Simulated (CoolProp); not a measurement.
The fluid at 287.46 K and 1.89 MPa is throttled through a valve to 0.958 MPa with no heat exchange. The same conditions are run with several fluids, on thermodynamics alone (safety and materials aside).

Computed with CoolProp (reference Helmholtz-energy equation of state of each fluid (diethyl ether: Thol 2014; R1132(E): Akasaka 2024; R123: Younglove 1994; R507A: Lemmon 2003; the fluoroketone C6F12O (FK-5-1-12): McLinden 2015)). Blends and air are pseudo-pure fits.

| fluid | temperature change (K) | final phase | final density (kg/m³) |
|---|---|---|---|
| diethyl ether | +0.3 | liquid | 721 |
| R1132(E) | -9.1 | two-phase, vapour fraction 0.066 | 328 |
| R123 | +0.3 | liquid | 1490 |
| R507A | -0.1 | liquid | 1100 |
| the fluoroketone C6F12O (FK-5-1-12) | +0.3 | liquid | 1640 |
